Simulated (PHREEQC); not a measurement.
Part of a PHREEQC output (ion-association model, wateq4f.dat) (species under 1e-09 mol/kgw left out):

```
Initial solution 1.

-----------------------------Solution composition------------------------------

	Elements           Molality       Moles

	C(4)              2.036e-05   2.036e-05  Equilibrium with CO2(g)
	Cl                4.488e-02   4.488e-02
	Na                4.400e-02   4.400e-02
	Ni                1.104e-01   1.104e-01
	S(6)              1.100e-01   1.100e-01

----------------------------Description of solution----------------------------

                                       pH  =   5.441      Charge balance
                                       pe  =   4.000
                        Activity of water  =   0.996
                 Ionic strength (mol/kgw)  =   2.839e-01
                       Mass of water (kg)  =   1.000e+00
                 Total alkalinity (eq/kg)  =   1.411e-11
                       Total CO2 (mol/kg)  =   2.036e-05
                       Temperature (°C)  =  20.00
                  Electrical balance (eq)  =   1.380e-12
 Percent error, 100*(Cat-|An|)/(Cat+|An|)  =   0.00
                               Iterations  =  11
                                  Total H  = 1.110125e+02
                                  Total O  = 5.594627e+01

----------------------------Distribution of species----------------------------

                                               Log       Log       Log    mole V
   Species          Molality    Activity  Molality  Activity     Gamma  cm³/mol

   H+              4.607e-06   3.619e-06    -5.337    -5.441    -0.105      0.00
   OH-             2.745e-09   1.868e-09    -8.561    -8.729    -0.167     (0)
   H2O             5.551e+01   9.956e-01     1.744    -0.002     0.000     18.05
C(4)          2.036e-05
   CO2             1.161e-05   1.239e-05    -4.935    -4.907     0.028     (0)
   NiHCO3+         4.737e-06   3.490e-06    -5.324    -5.457    -0.133     (0)
   NiCO3           2.043e-06   2.181e-06    -5.690    -5.661     0.028     (0)
   HCO3-           1.947e-06   1.415e-06    -5.711    -5.849    -0.139     (0)
   NaHCO3          2.225e-08   2.375e-08    -7.653    -7.624     0.028     (0)
Cl            4.488e-02
   Cl-             4.282e-02   2.942e-02    -1.368    -1.531    -0.163     (0)
   NiCl+           1.793e-03   1.321e-03    -2.747    -2.879    -0.133     (0)
   NiCl2           1.321e-04   1.411e-04    -3.879    -3.851     0.028     (0)
Na            4.400e-02
   Na+             4.096e-02   2.985e-02    -1.388    -1.525    -0.137     (0)
   NaSO4-          3.044e-03   2.212e-03    -2.517    -2.655    -0.139     (0)
   NaHCO3          2.225e-08   2.375e-08    -7.653    -7.624     0.028     (0)
Ni            1.104e-01
   Ni+2            6.067e-02   1.787e-02    -1.217    -1.748    -0.531     (0)
   NiSO4           4.769e-02   5.091e-02    -1.322    -1.293     0.028     (0)
   NiCl+           1.793e-03   1.321e-03    -2.747    -2.879    -0.133     (0)
   Ni(SO4)2-2      1.481e-04   4.361e-05    -3.830    -4.360    -0.531     (0)
   NiCl2           1.321e-04   1.411e-04    -3.879    -3.851     0.028     (0)
   NiHCO3+         4.737e-06   3.490e-06    -5.324    -5.457    -0.133     (0)
   NiCO3           2.043e-06   2.181e-06    -5.690    -5.661     0.028     (0)
   NiOH+           6.442e-07   4.746e-07    -6.191    -6.324    -0.133     (0)
S(6)          1.100e-01
   SO4-2           5.896e-02   1.527e-02    -1.229    -1.816    -0.587     (0)
   NiSO4           4.769e-02   5.091e-02    -1.322    -1.293     0.028     (0)
   NaSO4-          3.044e-03   2.212e-03    -2.517    -2.655    -0.139     (0)
   Ni(SO4)2-2      1.481e-04   4.361e-05    -3.830    -4.360    -0.531     (0)
   HSO4-           6.833e-06   4.828e-06    -5.165    -5.316    -0.151     (0)

------------------------------Saturation indices-------------------------------

  Phase               SI** log IAP   log K(293 K,   1 atm)

  Bunsenite        -3.62      9.13   12.75  NiO
  CO2(g)           -3.50     -4.91   -1.41  CO2
  H2(g)           -18.88    -22.01   -3.13  H2
  H2O(g)           -1.64     -0.00    1.64  H2O
  Halite           -4.63     -3.06    1.57  NaCl
  Mirabilite       -3.53     -4.89   -1.35  Na2SO4:10H2O
  Morenosite       -1.18     -3.58   -2.40  NiSO4:7H2O
  Nahcolite        -6.78     -7.37   -0.59  NaHCO3
  Natron          -12.34    -13.85   -1.51  Na2CO3:10H2O
  Ni(OH)2          -1.29      9.13   10.42  Ni(OH)2
  Ni4(OH)6SO4      -8.17     23.83   32.00  Ni4(OH)6SO4
  O2(g)           -47.15    -50.00   -2.85  O2
  Retgersite       -1.52     -3.58   -2.05  NiSO4:6H2O
  Thenardite       -4.69     -4.87   -0.17  Na2SO4
  Thermonatrite   -14.00    -13.84    0.16  Na2CO3:H2O
  Trona           -20.64    -21.21   -0.57  NaHCO3:Na2CO3:2H2O

**For a gas, SI = log10(fugacity). Fugacity = pressure * phi / 1 atm.
  For ideal gases, phi = 1.
```

Question: What share of the Na does its main species hold, and what mean charge does dissolved Na carry?

Answer: Na+ holds 93 % of the Na; over all its species the charge per Na is 0.86.

This is a speciation only: nothing precipitates in the calculation. Species that the database lacks are ignored. Rows of some solids may be left out of the saturation table. The pe isn't typed and stays at its default of 4, so the indices of metals, sulfur and redox gases mean little.
